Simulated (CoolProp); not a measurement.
A single-stage vapour-compression cycle with the fluid: evaporating at 325.15 K (dew point), condensing at 359.15 K (bubble point), superheat 8 K, subcooling 2 K, compressor efficiency 0.6, no pressure losses. The same conditions are run with several fluids, on thermodynamics alone (safety and materials aside).

Values from CoolProp's reference Helmholtz-energy equation of state of each fluid (R11: Jacobsen 1992; the fluoroketone C6F12O (FK-5-1-12): McLinden 2015; R114: Platzer 1990; chlorine: Thol 2021; propane: Lemmon 2009; diethyl ether: Thol 2014). The equations of Platzer and Polt are older, rougher fits.

```tsv
fluid	cooling COP	pressure ratio	discharge temperature (K)	refrigerating effect (kJ/kg)	volumetric capacity (kJ/m³)
R11	5.13	2.41	384.1	146	1930
the fluoroketone C6F12O (FK-5-1-12)	4.35	2.79	359.1	57.7	787
R114	4.65	2.25	367.0	88.3	2890
chlorine	4.71	2.00	421.6	195	8890
propane	3.71	[?]	376.9	[?]	7170
diethyl ether	4.98	2.58	[?]	277	1430
```

Problem. Some entries are withheld; supply them.

Solution. 
- propane, pressure ratio: 1.96
- propane, refrigerating effect (kJ/kg): 189
- diethyl ether, discharge temperature (K): 368.8

The compression ends wet for: the fluoroketone C6F12O (FK-5-1-12).
